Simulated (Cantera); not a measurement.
A perfectly stirred reactor is fed with C2H6 : O2 : N2 = 0.0044 : 0.0048 : 1 (molar parts), equivalence ratio 3.2, at 101000 Pa; it is held at 1300 K, and followed from long to short residence time.

Cantera simulation using GRI-Mech 3.0 (53 species, 325 reactions); the numbers are that mechanism's predictions, not measurements.

Q: What does this change do: O2 0.0048 to 0.0038 parts?

A: 
| quantity | before | after |
|---|---|---|
| x(C2H6) at τ = 1.50 s | 2.44e-5 | 2.74e-5 |
| x(O2) at τ = 1.50 s | 0.000229 | 0.000204 |
| x(H2) at τ = 1.50 s | 0.00606 | 0.00636 |
| x(H2O) at τ = 1.50 s | 0.00381 | 0.00296 |
| x(C2H) at τ = 1.50 s | 3.65e-10 | 3.62e-10 |
| x(C2H6) at τ = 12.0 ms | 0.000473 | 0.000554 |
| x(O2) at τ = 12.0 ms | 0.00213 | 0.00180 |
| x(H2) at τ = 12.0 ms | 0.00473 | 0.00469 |
| x(H2O) at τ = 12.0 ms | 0.00215 | 0.00156 |
| x(C2H) at τ = 12.0 ms | 2.00e-9 | 1.79e-9 |

Q: What does this change do: pressure from 101000 Pa to 450000 Pa?

A: 
```json
[
 {"quantity": "x(C2H6) at τ = 1.50 s", "before": "2.44e-5", "after": "2.61e-5"},
 {"quantity": "x(O2) at τ = 1.50 s", "before": "0.000229", "after": "0.000172"},
 {"quantity": "x(H2) at τ = 1.50 s", "before": "0.00606", "after": "0.00578"},
 {"quantity": "x(H2O) at τ = 1.50 s", "before": "0.00381", "after": "0.00352"},
 {"quantity": "x(C2H) at τ = 1.50 s", "before": "3.65e-10", "after": "5.60e-11"},
 {"quantity": "x(C2H6) at τ = 12.0 ms", "before": "0.000473", "after": "0.000340"},
 {"quantity": "x(O2) at τ = 12.0 ms", "before": "0.00213", "after": "0.00142"},
 {"quantity": "x(H2) at τ = 12.0 ms", "before": "0.00473", "after": "0.00488"},
 {"quantity": "x(H2O) at τ = 12.0 ms", "before": "0.00215", "after": "0.00269"},
 {"quantity": "x(C2H) at τ = 12.0 ms", "before": "2.00e-9", "after": "5.27e-10"}
]
```
